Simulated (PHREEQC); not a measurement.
PHREEQC input (ion-association model, wateq4f.dat):

```
SOLUTION_SPECIES
  PO4-3 + 3H+ = H3PO4  # constants of phreeqc.dat
    -log_k 21.721
    -delta_h -10.1 kJ
SOLUTION 1
  temp 20
  units mol/kgw
  pH 7 charge
  F 0.043
  Na 0.043
  Si 1.4e-06
  P 3.4e-05
END
```

Output (species under 1e-10 mol/kgw left out):

```
Initial solution 1.

-----------------------------Solution composition------------------------------

	Elements           Molality       Moles

	F                 4.300e-02   4.300e-02
	Na                4.300e-02   4.300e-02
	P                 3.400e-05   3.400e-05
	Si                1.400e-06   1.400e-06

----------------------------Description of solution----------------------------

                                       pH  =   6.161      Charge balance
                                       pe  =   4.000
                        Activity of water  =   0.999
                 Ionic strength (mol/kgw)  =   4.231e-02
                       Mass of water (kg)  =   1.000e+00
                 Total alkalinity (eq/kg)  =  -3.400e-05
                       Temperature (°C)  =  20.00
                  Electrical balance (eq)  =   1.458e-14
 Percent error, 100*(Cat-|An|)/(Cat+|An|)  =   0.00
                               Iterations  =   7
                                  Total H  = 1.110125e+02
                                  Total O  = 5.550636e+01

----------------------------Distribution of species----------------------------

                                               Log       Log       Log    mole V
   Species          Molality    Activity  Molality  Activity     Gamma  cm³/mol

   H+              8.014e-07   6.904e-07    -6.096    -6.161    -0.065      0.00
   OH-             1.192e-08   9.819e-09    -7.924    -8.008    -0.084     (0)
   H2O             5.551e+01   9.985e-01     1.744    -0.001     0.000     18.05
F             4.300e-02
   F-              4.226e-02   3.481e-02    -1.374    -1.458    -0.084     (0)
   NaF             7.000e-04   7.068e-04    -3.155    -3.151     0.004     (0)
   HF              3.265e-05   3.297e-05    -4.486    -4.482     0.004     (0)
   HF2-            5.127e-06   4.224e-06    -5.290    -5.374    -0.084     (0)
   H2F2            3.353e-09   3.386e-09    -8.475    -8.470     0.004     (0)
   SiF6-2          2.840e-09   1.387e-09    -8.547    -8.858    -0.311     (0)
Na            4.300e-02
   Na+             4.230e-02   3.528e-02    -1.374    -1.452    -0.079     (0)
   NaF             7.000e-04   7.068e-04    -3.155    -3.151     0.004     (0)
   NaHPO4-         1.768e-07   1.483e-07    -6.752    -6.829    -0.076     (0)
P             3.400e-05
   H2PO4-          2.941e-05   2.467e-05    -4.532    -4.608    -0.076     (0)
   HPO4-2          4.415e-06   2.156e-06    -5.355    -5.666    -0.311     (0)
   NaHPO4-         1.768e-07   1.483e-07    -6.752    -6.829    -0.076     (0)
   H3PO4           2.337e-09   2.360e-09    -8.631    -8.627     0.004     (0)
Si            1.400e-06
   H4SiO4          1.397e-06   1.411e-06    -5.855    -5.851     0.004     (0)
   SiF6-2          2.840e-09   1.387e-09    -8.547    -8.858    -0.311     (0)
   H3SiO4-         3.040e-10   2.517e-10    -9.517    -9.599    -0.082     (0)

------------------------------Saturation indices-------------------------------

  Phase               SI** log IAP   log K(293 K,   1 atm)

  Chalcedony       -2.24     -5.85   -3.61  SiO2
  Cristobalite     -2.19     -5.85   -3.66  SiO2
  H2(g)           -20.32    -23.45   -3.13  H2
  H2O(g)           -1.64     -0.00    1.64  H2O
  O2(g)           -44.27    -47.12   -2.85  O2
  Quartz           -1.79     -5.85   -4.06  SiO2
  Silicagel        -2.78     -5.85   -3.07  SiO2
  SiO2(a)          -3.10     -5.85   -2.75  SiO2

**For a gas, SI = log10(fugacity). Fugacity = pressure * phi / 1 atm.
  For ideal gases, phi = 1.
```

Precipitation was switched off in this run. H3PO4, which wateq4f.dat lacks, is added to it with the constant of phreeqc.dat. SiF6-2 is the database's only silicon fluoride. Rows of some solids may be left out of the saturation table. The pe isn't typed and stays at its default of 4, so the indices of metals, sulfur and redox gases mean little.
